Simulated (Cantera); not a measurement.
An adiabatic, constant-pressure homogeneous reactor starts with CH₄ : H₂ : O₂ : N₂ = 1 : 0.099 : 1.06 : 4 (molar parts), at 1498 K and 3000 Torr.

Computed with Cantera and GRI-Mech 3.0 (53 species, 325 reactions).

Task: Predict: time of steepest temperature rise; temperature at 2.00 s; equilibrium temperature; x(H₂) at 2.00 s; x(O₂) at 2.00 s; x(HCO) at 2.00 s; x(H₂O₂) at 2.00 s; x(CH₂O) at 2.00 s.

Result: 
```
Quantity                                                            Result
---------------------------------  ---------------------------------------
time of steepest temperature rise                                 0.368 ms
temperature at 2.00 s                                               2577 K
equilibrium temperature                                             2577 K
x(H₂) at 2.00 s                        0.152 (gas-phase equilibrium 0.152)
x(O₂) at 2.00 s                    1.52e-5 (gas-phase equilibrium 1.52e-5)
x(HCO) at 2.00 s                   4.29e-7 (gas-phase equilibrium 4.29e-7)
x(H₂O₂) at 2.00 s                  8.92e-9 (gas-phase equilibrium 8.92e-9)
x(CH₂O) at 2.00 s                  3.00e-8 (gas-phase equilibrium 3.00e-8)
```
